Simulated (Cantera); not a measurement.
Charge: 1 mol Si(CH₃)₄, 0.56 mol C₂H₂, 2000 mol H₂.

Equilibrium computed with Cantera from the NASA thermochemical tables; the gas is ideal and each condensed phase is pure. Candidate condensed phases: C, C₆H₆, C₇H₈, C₈H₁₈, Si, SiC; 87 gas species. Kinetics and transport are ignored.

Stable condensed phases, one row left out:

```
T in K \ P in Pa
            100    270    720   1900   5200  14000  37000 100000
   1725       A      A      A      A      A      A      A      A
   1675       A      A      A      A      A      A      A      A
   1625       A      A      A      A      A      A      A      A
   1575       A      A      A      A      A      A      A      A
   1525       A      A      A      A      A      A      A      B
   1475       A      A      A      A      A      A      A      B
   1425       A      A      A      A      A      A      A      B
   1375       A      A      A      A      A      A      A      B
   1325       A      A      A      A      A      A      B      B
   1275       A      A      A      A      A      A      B      B
   1175       A      A      A      A      A      B      B      B
```

A: C + SiC; B: SiC.

Task: Give the row for 1225 K.

Result: 100: C + SiC; 270: C + SiC; 720: C + SiC; 1900: C + SiC; 5200: C + SiC; 14000: C + SiC; 37000: SiC; 100000: SiC.
